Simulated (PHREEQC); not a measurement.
PHREEQC input (ion-association model, wateq4f.dat):

```
SOLUTION 1
  temp 25
  units mol/kgw
  pH 7 charge
  Cl 0.29
  K 0.29
  B 0.00035
END
```

Output (species under 1e-08 mol/kgw left out):

```
Initial solution 1.

-----------------------------Solution composition------------------------------

	Elements           Molality       Moles

	B                 3.500e-04   3.500e-04
	Cl                2.900e-01   2.900e-01
	K                 2.900e-01   2.900e-01

----------------------------Description of solution----------------------------

                                       pH  =   6.282      Charge balance
                                       pe  =   4.000
                        Activity of water  =   0.990
                 Ionic strength (mol/kgw)  =   2.900e-01
                       Mass of water (kg)  =   1.000e+00
                 Total alkalinity (eq/kg)  =   1.895e-15
                       Temperature (°C)  =  25.00
                  Electrical balance (eq)  =  -1.888e-15
 Percent error, 100*(Cat-|An|)/(Cat+|An|)  =  -0.00
                               Iterations  =   4
                                  Total H  = 1.110135e+02
                                  Total O  = 5.550727e+01

----------------------------Distribution of species----------------------------

                                               Log       Log       Log    mole V
   Species          Molality    Activity  Molality  Activity     Gamma  cm³/mol

   H+              6.663e-07   5.221e-07    -6.176    -6.282    -0.106      0.00
   OH-             2.806e-08   1.899e-08    -7.552    -7.722    -0.170     (0)
   H2O             5.551e+01   9.901e-01     1.744    -0.004     0.000     18.07
B             3.500e-04
   H3BO3           3.494e-04   3.735e-04    -3.457    -3.428     0.029     (0)
   H2BO3-          6.383e-07   4.117e-07    -6.195    -6.385    -0.190     (0)
Cl            2.900e-01
   Cl-             2.900e-01   1.982e-01    -0.538    -0.703    -0.165     (0)
K             2.900e-01
   K+              2.900e-01   1.982e-01    -0.538    -0.703    -0.165     (0)

------------------------------Saturation indices-------------------------------

  Phase               SI** log IAP   log K(298 K,   1 atm)

  H2(g)           -20.56    -23.71   -3.15  H2
  H2O(g)           -1.51     -0.00    1.51  H2O
  O2(g)           -42.07    -44.96   -2.89  O2

**For a gas, SI = log10(fugacity). Fugacity = pressure * phi / 1 atm.
  For ideal gases, phi = 1.
```

No solid was allowed to form. Species that the database lacks are ignored. Rows of some solids may be left out of the saturation table. The pe isn't typed and stays at its default of 4, so the indices of metals, sulfur and redox gases mean little.
